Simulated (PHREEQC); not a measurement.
Predominance of Mn at 25 °C: total Mn 2e-08 mol/kgw, in an inert sodium salt; pH is set by adding NaOH or an inert acid, and the ionic strength runs from 0.010 to 0.15 mol/kgw over the map. No CO2 enters from the air. The second axis is pe, inside the stability field of water, with full redox equilibrium. Only these solids could form: Pyrochroite, Pyrolusite, Manganite, Hausmannite, Bixbyite.  Each point names the form that holds most of the Mn.

Equilibrium calculation in PHREEQC: ion-association model, wateq4f.dat.

### Question
Which form predominates at each of these points? (1) pH 12, pe 1 (Eh 0.06 V); (2) pH 4, pe -2 (Eh -0.12 V); (3) pH 13, pe 0 (Eh 0.00 V); (4) pH 6, pe 5 (Eh 0.30 V); (5) pH 13, pe 5 (Eh 0.30 V); (6) pH 13, pe 7 (Eh 0.41 V).

### Answer
(1) Hausmannite (solid); (2) Mn+2; (3) Hausmannite (solid); (4) Mn+2; (5) Pyrolusite (solid); (6) Pyrolusite (solid).

Phases and species missing from the database can't appear, and slow reactions may keep a real system off this map.
